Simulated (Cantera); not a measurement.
Input: 1 mol Si3N4, a varied amount of N2O, 1.8 mol N2, equilibrated at 8.90 Pa.

Equilibrium computed with Cantera from the NASA thermochemical tables; the gas is ideal and each condensed phase is pure. Candidate condensed phases: Si, SiO2, Si2N2O, Si3N4; 16 gas species. Mutual solubility and eutectic melting of coexisting phases are not modelled. The tables hold silica as quartz up to 1696 K and as liquid above; real silica turns to tridymite and cristobalite and melts near 1996 K. Equilibrium is a limit: real reactors are often held back by kinetics, nucleation or transport.

### Question
What condenses at these points (T in K, n(N2O) in mol): (1525, 1.8); (1325, 2.2); (1525, 2.2); (1925, 2.2); (1625, 3.4); (1125, 3.4); (1225, 1.1)?

### Answer
```
T (K)  n(N2O) in mol  condensed phases  Si condensed (%)
-----  -------------  ----------------  ----------------
1525             1.8            Si2N2O              80.0
1325             2.2     SiO2 + Si2N2O              99.6
1525             2.2            Si2N2O              53.3
1925             2.2          gas only               0.0
1625             3.4              SiO2              13.3
1125             3.4     SiO2 + Si2N2O             100.0
1225             1.1    Si2N2O + Si3N4             100.0
```
